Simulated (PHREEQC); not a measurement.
Synthetic water in mg/L, 20 °C, pH 8.27, pe 9.4:

```tsv
constituent	mg/L
Na	69.7
K	1.53
Ca	37.6
Mg	4.49
Cl	39.9
S(6) as SO4	153
Alkalinity as HCO3	44.2
Sr	0.673
Ni	0.0525
N(5) as NO3	8.62
Ba	2.75
```

Valence states are taken as typed.

Computed with PHREEQC (ion-association model, wateq4f.dat).

This is a speciation only: nothing precipitates in the calculation.

Question: What ionic strength, charge-balance error does the model give?

Answer: ionic strength 0.00741 mol/kgw; charge-balance error 2.0 %.

Question: In which forms is S present?

Answer: SO4-2 90 %, CaSO4 7.0 %, MgSO4 1.5 %, NaSO4- 0.9 % of the S.

Examples of supersaturated solids here: Barite. Others may be too. The database's nickel carbonate constants are estimates that later reviews lower a good deal.
